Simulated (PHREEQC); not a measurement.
PHREEQC input (ion-association model, phreeqc.dat):

```
SOLUTION 1
  temp 81
  units mol/kgw
  pH 7 charge
  Br 0.026
  K 0.026
  N(5) 6e-05
  Mn(2) 3e-05
  S(6) 0.01493
  Ca 0.00093
END
```

Output (species under 1e-08 mol/kgw left out):

```
Initial solution 1.

-----------------------------Solution composition------------------------------

	Elements           Molality       Moles

	Br                2.600e-02   2.600e-02
	Ca                9.300e-04   9.300e-04
	K                 2.600e-02   2.600e-02
	Mn(2)             3.000e-05   3.000e-05
	N(5)              6.000e-05   6.000e-05
	S(6)              1.493e-02   1.493e-02

----------------------------Description of solution----------------------------

                                       pH  =   1.840      Charge balance
                                       pe  =   4.000
    Specific Conductance (µS/cm,  81°C)  = 23935
                        Density (g/cm³)  =   0.97428
                               Volume (L)  =   1.03111
                        Activity of water  =   0.999
                 Ionic strength (mol/kgw)  =   4.844e-02
                       Mass of water (kg)  =   1.000e+00
                 Total alkalinity (eq/kg)  =  -2.800e-02
                       Temperature (°C)  =  81.00
                  Electrical balance (eq)  =  -1.010e-10
 Percent error, 100*(Cat-|An|)/(Cat+|An|)  =  -0.00
                               Iterations  =   9
                                  Total H  = 1.110404e+02
                                  Total O  = 5.556612e+01

----------------------------Distribution of species----------------------------

                                               Log       Log       Log    mole V
   Species          Molality    Activity  Molality  Activity     Gamma  cm³/mol

   H+              1.719e-02   1.445e-02    -1.765    -1.840    -0.075      0.00
   H2O             5.551e+01   9.986e-01     1.744    -0.001     0.000     18.55
Br            2.600e-02
   Br-             2.600e-02   2.051e-02    -1.585    -1.688    -0.103     24.95
Ca            9.300e-04
   Ca+2            7.645e-04   3.343e-04    -3.117    -3.476    -0.359    -18.10
   CaSO4           1.222e-04   1.236e-04    -3.913    -3.908     0.005      8.67
   CaHSO4+         4.326e-05   3.476e-05    -4.364    -4.459    -0.095     (0)
K             2.600e-02
   K+              2.542e-02   2.023e-02    -1.595    -1.694    -0.099     10.17
   KSO4-           5.808e-04   4.722e-04    -3.236    -3.326    -0.090     34.14
Mn(2)         3.000e-05
   Mn+2            2.338e-05   1.049e-05    -4.631    -4.979    -0.348    -19.56
   MnSO4           6.615e-06   6.689e-06    -5.179    -5.175     0.005      8.80
N(5)          6.000e-05
   NO3-            6.000e-05   4.733e-05    -4.222    -4.325    -0.103     32.40
S(6)          1.493e-02
   HSO4-           1.076e-02   8.649e-03    -1.968    -2.063    -0.095     41.55
   SO4-2           3.415e-03   1.460e-03    -2.467    -2.836    -0.369     16.10
   KSO4-           5.808e-04   4.722e-04    -3.236    -3.326    -0.090     34.14
   CaSO4           1.222e-04   1.236e-04    -3.913    -3.908     0.005      8.67
   CaHSO4+         4.326e-05   3.476e-05    -4.364    -4.459    -0.095     (0)
   MnSO4           6.615e-06   6.689e-06    -5.179    -5.175     0.005      8.80

------------------------------Saturation indices-------------------------------

  Phase               SI** log IAP   log K(354 K,   1 atm)

  Gypsum           -1.57     -6.31   -4.75  CaSO4:2H2O
  H2(g)           -11.91    -15.03   -3.13  H2
  H2O(g)           -0.32     -0.00    0.32  H2O
  Hausmannite     -41.59      7.78   49.37  Mn3O4
  Manganite       -20.80      4.54   25.34  MnOOH
  O2(g)           -43.99    -47.10   -3.11  O2
  Pyrochroite     -16.50     -1.30   15.20  Mn(OH)2
  Pyrolusite      -23.45     10.38   33.83  MnO2:H2O

**For a gas, SI = log10(fugacity). Fugacity = pressure * phi / 1 atm.
  For ideal gases, phi = 1.
```

No solid was allowed to form. At this temperature some constants are extrapolated from 25 °C, and those without enthalpy data are left unchanged. Rows of some solids may be left out of the saturation table. The pe isn't typed and stays at its default of 4, so the indices of metals, sulfur and redox gases mean little. Solids whose constants lack an enthalpy keep their 25 °C log K in the table.
